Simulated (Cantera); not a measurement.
Cantera with NASA thermochemical tables; ideal gases at 1 bar, condensed phases pure. Values are per mole of reaction as written; species without (g) are pure solids or liquids, kept so even where they would boil at 1 bar. NbO: taken at fixed stoichiometry.

2 NbO2(g) + N2(g) → 2 NbO + 2 NO(g)

| T (K) | ΔH° (kJ) | ΔS° (J/K) | ΔG° (kJ) | log10 K | condensed phases |
|---|---|---|---|---|---|
| 300 | -256.7 | -223.7 | -189.6 | 33.02 | NbO(s) |
| 1950 | … | … | … | … | NbO(s) |
| 2050 | -202.9 | -170.6 | 146.8 | -3.74 | NbO(s) |
| 2150 | … | … | … | … | NbO(s) |
| 2250 | … | … | … | … | NbO(l) |
| 2350 | … | … | … | … | NbO(l) |
| 2450 | -13.4 | -85.0 | 194.8 | -4.15 | NbO(l) |
| 2550 | -8.7 | -83.1 | 203.2 | -4.16 | NbO(l) |

Complete the blanks.


- 1950, ΔH° (kJ): -207.2
- 1950, ΔS° (J/K): -172.8
- 1950, ΔG° (kJ): 129.6
- 1950, log10 K: -3.47
- 2150, ΔH° (kJ): -198.4
- 2150, ΔS° (J/K): -168.4
- 2150, ΔG° (kJ): 163.7
- 2150, log10 K: -3.98
- 2250, ΔH° (kJ): -23.0
- 2250, ΔS° (J/K): -89.0
- 2250, ΔG° (kJ): 177.4
- 2250, log10 K: -4.12
- 2350, ΔH° (kJ): -18.2
- 2350, ΔS° (J/K): -87.0
- 2350, ΔG° (kJ): 186.2
- 2350, log10 K: -4.14
